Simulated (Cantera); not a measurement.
Standard-state values (1 bar) from the NASA 1993 polynomials, evaluated with Cantera. Values are per mole of reaction as written; species without (g) are pure solids or liquids, kept so even where they would boil at 1 bar.

SrO + 2 H(g) → H2O(g) + Sr

```tsv
T (K)	ΔH° (kJ)	ΔS° (J/K)	ΔG° (kJ)	log10 K
1500	[?]	[?]	[?]	[?]
1550	[?]	[?]	[?]	[?]
1600	-107.1	-74.3	11.9	-0.39
1650	-107.9	-74.9	15.6	-0.49
1700	[?]	[?]	[?]	[?]
1750	-109.6	-75.8	23.1	-0.69
```

### Question
Complete the blanks.

### Answer

- 1500, ΔH° (kJ): -105.4
- 1500, ΔS° (J/K): -73.2
- 1500, ΔG° (kJ): 4.5
- 1500, log10 K: -0.16
- 1550, ΔH° (kJ): -106.2
- 1550, ΔS° (J/K): -73.8
- 1550, ΔG° (kJ): 8.1
- 1550, log10 K: -0.27
- 1700, ΔH° (kJ): -108.8
- 1700, ΔS° (J/K): -75.3
- 1700, ΔG° (kJ): 19.3
- 1700, log10 K: -0.59
